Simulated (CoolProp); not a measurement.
A simple Rankine cycle with isopentane: condensing at 288.15 K, boiler at 1.78 MPa, turbine inlet 499 K, turbine efficiency 0.65, pump efficiency 0.8, no recuperator. Each further row changes one setting.

The numbers come from the reference Helmholtz-energy equation of state, Lemmon 2006 in CoolProp. It is a short technical equation, of lower accuracy than the large ones.

| case | thermal efficiency (%) | net work (kJ/kg) | heat in (kJ/kg) | turbine exit temperature (K) | volume ratio over the turbine |
|---|---|---|---|---|---|
| as stated | 13.7 | 104 | 762 | 442.4 | 29.0 |
| condensing temperature 280.15 K | 14.6 | 114 | 780 | 438.1 | 39.5 |
| boiler pressure 1.25 MPa | 12.5 | 96.7 | 773 | 450.5 | 19.7 |
| turbine efficiency 0.55 | 11.5 | 87.8 | 762 | 449.6 | 29.5 |
